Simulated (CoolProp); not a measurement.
A simple Rankine cycle with isopentane: condensing at 314.15 K, boiler at 1.35 MPa, turbine inlet 499 K, turbine efficiency 0.6, pump efficiency 0.6, no recuperator. Each further row changes one setting.

Computed with CoolProp (reference Helmholtz-energy equation of state, Lemmon 2006). It is a short technical equation, of lower accuracy than the large ones.

```
case                             thermal efficiency (%)  net work (kJ/kg)  heat in (kJ/kg)  turbine exit temperature (K)  volume ratio over the turbine
-------------------------------  ----------------------  ----------------  ---------------  ----------------------------  -----------------------------
as stated                                           8.9              63.3              711                         464.1                           8.90
condensing temperature 306.15 K                     9.7              71.0              729                         460.6                           11.5
boiler pressure 0.945 MPa                           7.6              54.7              719                         471.1                           6.09
turbine efficiency 0.5                              7.3              52.2              711                         468.7                           9.00
```
